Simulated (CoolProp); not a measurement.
The fluid at 484.52 K and 12.7 MPa is throttled through a valve to 1.23 MPa with no heat exchange. The same conditions are run with several fluids, on thermodynamics alone (safety and materials aside).

Model: reference Helmholtz-energy equation of state of each fluid (sulfur hexafluoride: Guder 2009; hydrogen chloride: Thol 2018; propylene: Lemmon 2013; n-pentane: Thol 2019; isopentane: Lemmon 2006), in CoolProp.

Question: Rank sulfur hexafluoride, hydrogen chloride, propylene, n-pentane, isopentane by temperature change (K), highest first.

Answer: sulfur hexafluoride (-29.6), propylene (-60.4), hydrogen chloride (-66.4), n-pentane (-75.7), isopentane (-80.6)

```csv
fluid,final phase,final density (kg/m³)
sulfur hexafluoride,gas,49.0
hydrogen chloride,gas,13.2
propylene,gas,15.6
n-pentane,"two-phase, vapour fraction 0.902",38.5
isopentane,gas,34.8
```
